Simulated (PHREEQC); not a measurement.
PHREEQC input (ion-association model, phreeqc.dat):

```
SOLUTION 1
  temp 25
  units mmol/kgw
  pH 7 charge
  Cl 2.082
  Na 0.082
END
```

Output (species under 1e-10 mol/kgw left out):

```
Initial solution 1.

-----------------------------Solution composition------------------------------

	Elements           Molality       Moles

	Cl                2.082e-03   2.082e-03
	Na                8.200e-05   8.200e-05

----------------------------Description of solution----------------------------

                                       pH  =   2.719      Charge balance
                                       pe  =   4.000
    Specific Conductance (µS/cm,  25°C)  = 832
                        Density (g/cm³)  =   0.99708
                               Volume (L)  =   1.00300
                        Activity of water  =   1.000
                 Ionic strength (mol/kgw)  =   2.082e-03
                       Mass of water (kg)  =   1.000e+00
                 Total alkalinity (eq/kg)  =  -2.000e-03
                       Temperature (°C)  =  25.00
                  Electrical balance (eq)  =   4.957e-17
 Percent error, 100*(Cat-|An|)/(Cat+|An|)  =   0.00
                               Iterations  =   7
                                  Total H  = 1.110144e+02
                                  Total O  = 5.550622e+01

----------------------------Distribution of species----------------------------

                                               Log       Log       Log    mole V
   Species          Molality    Activity  Molality  Activity     Gamma  cm³/mol

   H+              2.000e-03   1.908e-03    -2.699    -2.719    -0.021      0.00
   H2O             5.551e+01   9.999e-01     1.744    -0.000     0.000     18.07
Cl            2.082e-03
   Cl-             2.082e-03   1.979e-03    -2.682    -2.704    -0.022     18.09
Na            8.200e-05
   Na+             8.200e-05   7.799e-05    -4.086    -4.108    -0.022     -1.46

------------------------------Saturation indices-------------------------------

  Phase               SI** log IAP   log K(298 K,   1 atm)

  H2(g)           -13.49    -16.59   -3.10  H2
  H2O(g)           -1.50     -0.00    1.50  H2O
  Halite           -8.38     -6.81    1.57  NaCl
  O2(g)           -56.31    -59.20   -2.89  O2

**For a gas, SI = log10(fugacity). Fugacity = pressure * phi / 1 atm.
  For ideal gases, phi = 1.
```

No solid was allowed to form. Rows of some solids may be left out of the saturation table. The pe isn't typed and stays at its default of 4, so the indices of metals, sulfur and redox gases mean little.
